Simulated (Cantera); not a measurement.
An isothermal, constant-pressure homogeneous reactor starts with C2H4 : O2 : N2 = 0.0022 : 0.0085 : 1 (molar parts), at 1175 K and 525 Torr. Integrator tolerance rtol = 1e-08.

Detailed kinetics in Cantera: GRI-Mech 3.0 (53 species, 325 reactions). GRI-Mech 3.0 was tuned for natural gas; its chemistry of ethylene as a main component is partial and can be far from experiment.

Q: What does this change do: O2 0.0085 to 0.0013 parts?

A: 
```
quantity                                             before                                     after
----------------  -----------------------------------------  ----------------------------------------
x(C2H4) at 100 s      <1e-12 (gas-phase equilibrium <1e-12)   2.95e-5 (gas-phase equilibrium 1.04e-6)
x(O2) at 100 s      0.00188 (gas-phase equilibrium 0.00187)    2.54e-7 (gas-phase equilibrium <1e-12)
x(CO) at 100 s      1.16e-9 (gas-phase equilibrium 1.16e-9)   0.00170 (gas-phase equilibrium 0.00258)
x(C2H2) at 100 s      <1e-12 (gas-phase equilibrium <1e-12)   0.00115 (gas-phase equilibrium 2.43e-5)
x(CH4) at 100 s       <1e-12 (gas-phase equilibrium <1e-12)  0.000226 (gas-phase equilibrium 5.12e-5)
x(H) at 100 s     4.47e-12 (gas-phase equilibrium 4.44e-12)   8.61e-9 (gas-phase equilibrium 8.60e-9)
x(HCO) at 100 s       <1e-12 (gas-phase equilibrium <1e-12)     <1e-12 (gas-phase equilibrium <1e-12)
```
GRI-Mech 3.0 stops at C3 and has no aromatics, soot or wall deposition, so with more carbon than oxygen in the feed, carbon stays in small species such as C2H2 where larger ones or solid carbon would form.
